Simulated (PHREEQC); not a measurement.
0.2 mol of Pyrite (FeS2) reacts with 1 kg of water holding 0.28 mmol/kgw NaOH at 25 °C by the database's rate law, with log area 1.7 (m² per mol), exponents 0.67, 0.5 (O2) and -0.11 (H+). O2 is buffered at 0.21 atm. CO2 from the air is kept out. Precipitation was switched off in this run.

The numbers come from PHREEQC with the ion-association model, phreeqc.dat.

| time (s) | pH | dissolved Fe (mol/kgw) | dissolved S (mol/kgw) |
|---|---|---|---|
| 25000 | 3.99 | 0.000142 | 0.000285 |
| 75000 | 3.49 | 0.000276 | 0.000552 |
| 125000 | 3.31 | 0.000400 | 0.000801 |
| 175000 | (withheld) | 0.000520 | 0.00104 |
| 225000 | (withheld) | 0.000637 | 0.00128 |
| 250000 | (withheld) | 0.000695 | 0.00139 |
| 300000 | 3.05 | 0.000810 | 0.00162 |
| 350000 | 3.01 | 0.000922 | 0.00184 |
| 400000 | 2.97 | 0.00103 | 0.00207 |

Problem. Fill in the missing entries.

Solution. 
- 175000, pH: 3.21
- 225000, pH: 3.13
- 250000, pH: 3.10

Along this series the solution becomes supersaturated in solids that the run did not let form, among them Fe(OH)3(a).
